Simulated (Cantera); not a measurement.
Predominance diagram of B at 1200 K against the partial pressures of O₂ and N₂ (log10, bar). Cantera with NASA thermochemical tables; ideal gases at 1 bar, condensed phases pure. Candidates: B(s), BN(s), B₂O₃(l). Only these pure phases compete in this equilibrium. 

Which phase is stable at these pairs, and which metal-bearing vapour leads over it? (-2.5, -3.9); (-22.5, -2.6); (-17.5, 0); (-8.8, -1.3); (-1.2, -5.2); (-23.8, -6.5); (-5, -11.7)


| log p(O₂) | log p(N₂) | phase | chief vapour | log p (bar) |
|---|---|---|---|---|
| -2.5 | -3.9 | B₂O₃(l) | B₂O₃ | -8.0 |
| -22.5 | -2.6 | BN(s) | B₂O₃ | -9.3 |
| -17.5 | 0 | B₂O₃(l) | B₂O₃ | -8.0 |
| -8.8 | -1.3 | B₂O₃(l) | B₂O₃ | -8.0 |
| -1.2 | -5.2 | B₂O₃(l) | B₂O₃ | -8.0 |
| -23.8 | -6.5 | B₂O₃(l) | B₂O₃ | -8.0 |
| -5 | -11.7 | B₂O₃(l) | B₂O₃ | -8.0 |
